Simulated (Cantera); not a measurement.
Input: 1 mol CH₂F₂, a varied amount of Si, 0.77 mol H₂, equilibrated at 0.0710 bar.

Points: T (K) = 923, 1023, 1123, 1223, 1323, 1423, 1523, 1623, 1723, 1823, 1923, 2023, 2123, 2223; n(Si) (mol) = 0.2, 0.25, 0.31, 0.38, 0.47, 0.57, 0.71, 0.87, 1.1, 1.3, 1.6.

Cantera's Mixture.equilibrate('TP', solver="vcs", rtol=1e-11, max_steps=5000) on the NASA tables stopped like this:

```
ERROR: FAILURE its = 5001!

*******************************************************************************
CanteraError thrown by MultiPhase::equilibrate:
VCS solver failed. Return code: -1
*******************************************************************************
```

**Question.** What got this run through?

**Answer.** This is not unique; one that fits is The failure is numerical, not chemical. The same input converged with solver="gibbs", rtol=1e-10, max_steps=50000, and the result passed a check of the equilibrium conditions:
```
    923        0.2  C(gr)
    923       0.25  C(gr)
    923       0.31  C(gr)
    923       0.38  C(gr)
    923       0.47  C(gr)
    923       0.57  C(gr) + SiC(b)
    923       0.71  C(gr) + SiC(b)
    923       0.87  C(gr) + SiC(b)
    923        1.1  C(gr) + SiC(b)
    923        1.3  C(gr) + SiC(b)
    923        1.6  Si(cr) + SiC(b)
   1023        0.2  C(gr)
   1023       0.25  C(gr)
   1023       0.31  C(gr)
   1023       0.38  C(gr)
   1023       0.47  C(gr)
   1023       0.57  C(gr) + SiC(b)
   1023       0.71  C(gr) + SiC(b)
   1023       0.87  C(gr) + SiC(b)
   1023        1.1  C(gr) + SiC(b)
   1023        1.3  C(gr) + SiC(b)
   1023        1.6  Si(cr) + SiC(b)
   1123        0.2  C(gr)
   1123       0.25  C(gr)
   1123       0.31  C(gr)
   1123       0.38  C(gr)
   1123       0.47  C(gr)
   1123       0.57  C(gr) + SiC(b)
   1123       0.71  C(gr) + SiC(b)
   1123       0.87  C(gr) + SiC(b)
   1123        1.1  C(gr) + SiC(b)
   1123        1.3  C(gr) + SiC(b)
   1123        1.6  Si(cr) + SiC(b)
   1223        0.2  C(gr)
   1223       0.25  C(gr)
   1223       0.31  C(gr)
   1223       0.38  C(gr)
   1223       0.47  C(gr)
   1223       0.57  C(gr) + SiC(b)
   1223       0.71  C(gr) + SiC(b)
   1223       0.87  C(gr) + SiC(b)
   1223        1.1  C(gr) + SiC(b)
   1223        1.3  C(gr) + SiC(b)
   1223        1.6  Si(cr) + SiC(b)
   1323        0.2  C(gr)
   1323       0.25  C(gr)
   1323       0.31  C(gr)
   1323       0.38  C(gr)
   1323       0.47  C(gr)
   1323       0.57  C(gr) + SiC(b)
   1323       0.71  C(gr) + SiC(b)
   1323       0.87  C(gr) + SiC(b)
   1323        1.1  C(gr) + SiC(b)
   1323        1.3  C(gr) + SiC(b)
   1323        1.6  Si(cr) + SiC(b)
   1423        0.2  C(gr)
   1423       0.25  C(gr)
   1423       0.31  C(gr)
   1423       0.38  C(gr)
   1423       0.47  C(gr)
   1423       0.57  C(gr) + SiC(b)
   1423       0.71  C(gr) + SiC(b)
   1423       0.87  C(gr) + SiC(b)
   1423        1.1  C(gr) + SiC(b)
   1423        1.3  C(gr) + SiC(b)
   1423        1.6  Si(cr) + SiC(b)
   1523        0.2  C(gr)
   1523       0.25  C(gr)
   1523       0.31  C(gr)
   1523       0.38  C(gr)
   1523       0.47  C(gr)
   1523       0.57  C(gr) + SiC(b)
   1523       0.71  C(gr) + SiC(b)
   1523       0.87  C(gr) + SiC(b)
   1523        1.1  C(gr) + SiC(b)
   1523        1.3  C(gr) + SiC(b)
   1523        1.6  Si(cr) + SiC(b)
   1623        0.2  C(gr)
   1623       0.25  C(gr)
   1623       0.31  C(gr)
   1623       0.38  C(gr)
   1623       0.47  C(gr)
   1623       0.57  C(gr) + SiC(b)
   1623       0.71  C(gr) + SiC(b)
   1623       0.87  C(gr) + SiC(b)
   1623        1.1  C(gr) + SiC(b)
   1623        1.3  C(gr) + SiC(b)
   1623        1.6  Si(cr) + SiC(b)
   1723        0.2  C(gr)
   1723       0.25  C(gr)
   1723       0.31  C(gr)
   1723       0.38  C(gr)
   1723       0.47  C(gr)
   1723       0.57  C(gr) + SiC(b)
   1723       0.71  C(gr) + SiC(b)
   1723       0.87  C(gr) + SiC(b)
   1723        1.1  C(gr) + SiC(b)
   1723        1.3  C(gr) + SiC(b)
   1723        1.6  SiC(b)
   1823        0.2  C(gr)
   1823       0.25  C(gr)
   1823       0.31  C(gr)
   1823       0.38  C(gr)
   1823       0.47  C(gr)
   1823       0.57  C(gr) + SiC(b)
   1823       0.71  C(gr) + SiC(b)
   1823       0.87  C(gr) + SiC(b)
   1823        1.1  C(gr) + SiC(b)
   1823        1.3  C(gr) + SiC(b)
   1823        1.6  SiC(b)
   1923        0.2  C(gr)
   1923       0.25  C(gr)
   1923       0.31  C(gr)
   1923       0.38  C(gr)
   1923       0.47  C(gr)
   1923       0.57  C(gr) + SiC(b)
   1923       0.71  C(gr) + SiC(b)
   1923       0.87  C(gr) + SiC(b)
   1923        1.1  C(gr) + SiC(b)
   1923        1.3  C(gr) + SiC(b)
   1923        1.6  SiC(b)
   2023        0.2  C(gr)
   2023       0.25  C(gr)
   2023       0.31  C(gr)
   2023       0.38  C(gr)
   2023       0.47  C(gr)
   2023       0.57  C(gr)
   2023       0.71  C(gr) + SiC(b)
   2023       0.87  C(gr) + SiC(b)
   2023        1.1  C(gr) + SiC(b)
   2023        1.3  C(gr) + SiC(b)
   2023        1.6  SiC(b)
   2123        0.2  C(gr)
   2123       0.25  C(gr)
   2123       0.31  C(gr)
   2123       0.38  C(gr)
   2123       0.47  C(gr)
   2123       0.57  C(gr)
   2123       0.71  C(gr) + SiC(b)
   2123       0.87  C(gr) + SiC(b)
   2123        1.1  C(gr) + SiC(b)
   2123        1.3  C(gr) + SiC(b)
   2123        1.6  C(gr) + SiC(b)
   2223        0.2  C(gr)
   2223       0.25  C(gr)
   2223       0.31  C(gr)
   2223       0.38  C(gr)
   2223       0.47  C(gr)
   2223       0.57  C(gr)
   2223       0.71  C(gr) + SiC(b)
   2223       0.87  C(gr) + SiC(b)
   2223        1.1  C(gr) + SiC(b)
   2223        1.3  C(gr) + SiC(b)
   2223        1.6  C(gr) + SiC(b)
```

The gas is ideal and each condensed phase is pure. Mutual solubility and eutectic melting of coexisting phases are not modelled. The tables' values for SiF2, SiF3 are old estimates.
